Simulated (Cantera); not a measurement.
A Cantera script and its output.

```python
import numpy as np
import cantera as ct

gas = ct.Solution("gri30.yaml")
gas.TPX = 700, 400000, {'C2H4': 1, 'O2': 2.73, 'N2': 10.3}
inlet = ct.Reservoir(gas, clone=True)
gas.equilibrate("HP")  # start burning
reactor = ct.IdealGasConstPressureReactor(gas, energy="on", clone=False)
exhaust = ct.Reservoir(gas, clone=True)
tau = [0.18, 0.073, 0.03, 0.012, 0.0048, 0.002, 0.00079, 0.00032, 0.00013, 5.2e-05, 2.1e-05][0]
for a, b in ((inlet, reactor), (reactor, exhaust)):
    ct.MassFlowController(a, b, mdot=lambda t: reactor.mass / tau)
net = ct.ReactorNet([reactor])
show = ['C2H4', 'O2', 'NO', 'C2H2', 'N2O']

rows = []
print(f"{'tau/s':>10s}{'T/K':>9s}" + "".join(f"{s:>11s}" for s in show))
for tau in [0.18, 0.073, 0.03, 0.012, 0.0048, 0.002, 0.00079, 0.00032, 0.00013, 5.2e-05, 2.1e-05]:
    net.initial_time = 0.0
    net.advance(30 * tau)
    before = gas.X
    net.advance(40 * tau)
    drift = np.max(np.abs(gas.X - before) / (gas.X + 1e-9))
    rows.append([gas.T, *gas[show].X, drift])
    print(f"{tau:10.3e}{gas.T:9.1f}" + "".join(f"{x:11.3e}" for x in gas[show].X))
```

It prints:

```
     tau/s      T/K       C2H4         O2         NO       C2H2        N2O
 1.800e-01   2618.1  7.613e-08  4.921e-03  4.020e-03  1.881e-07  4.320e-07
 7.300e-02   2617.6  1.868e-07  4.978e-03  3.946e-03  4.585e-07  4.345e-07
 3.000e-02   2616.3  4.496e-07  5.108e-03  3.786e-03  1.086e-06  4.396e-07
 1.200e-02   2612.8  1.096e-06  5.408e-03  3.457e-03  2.553e-06  4.489e-07
 4.800e-03   2604.1  2.605e-06  6.033e-03  2.920e-03  5.646e-06  4.594e-07
 2.000e-03   2585.9  5.742e-06  7.131e-03  2.282e-03  1.107e-05  4.611e-07
 7.900e-04   2549.1  1.264e-05  9.042e-03  1.613e-03  2.041e-05  4.422e-07
 3.200e-04   2492.3  2.616e-05  1.170e-02  1.058e-03  3.443e-05  4.050e-07
 1.300e-04   2417.3  5.376e-05  1.500e-02  6.485e-04  5.785e-05  3.661e-07
 5.200e-05   2329.1  1.171e-04  1.898e-02  3.821e-04  1.050e-04  3.349e-07
 2.100e-05   2233.3  2.804e-04  2.433e-02  2.211e-04  2.158e-04  3.087e-07
```

Detailed kinetics in Cantera: GRI-Mech 3.0 (53 species, 325 reactions). GRI-Mech 3.0 was tuned for natural gas; its chemistry of ethylene as a main component is partial and can be far from experiment.
